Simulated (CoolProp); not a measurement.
CF3OCH3 (HFE-143m) along the isotherm 245 K: Z from the reference equation and from simpler models built on Tc = 377.9 K, pc = 3645 kPa, ω = 0.289; each cubic takes its own stable root.

Computed with CoolProp (reference Helmholtz-energy equation of state, Akasaka 2012).

```csv
p (kPa),phase,reference,van der Waals,Soave-Redlich-Kwong,Peng-Robinson
17.3,gas,0.9910,0.9961,0.9939,0.9936
25.4,gas,0.9868,0.9943,0.9910,0.9906
37.2,gas,0.9807,0.9917,0.9868,0.9863
54.7,gas,0.9716,0.9877,0.9804,0.9797
80.3,gas,0.9578,0.9818,0.9710,0.9699
118,liquid,0.004640,0.9731,0.005508,0.004874
173,liquid,0.006802,0.9600,0.008074,0.007144
254,liquid,___,0.9401,0.01185,0.01049
372,liquid,0.01462,0.9095,0.01735,0.01535
547,liquid,___,0.03886,0.02550,0.02257
803,liquid,0.03153,0.05691,___,0.03311
1180,liquid,0.04630,0.08335,0.05490,0.04860
1730,liquid,0.06780,0.1216,0.08035,0.07115
2540,liquid,0.09937,0.1774,0.1177,0.1043
```

Problem. What belongs in the gaps?

Solution. 
- 254, reference: 0.009986
- 547, reference: 0.02149
- 803, Soave-Redlich-Kwong: 0.03740

At some of these states van der Waals gives the other phase, because its saturation line lies elsewhere.
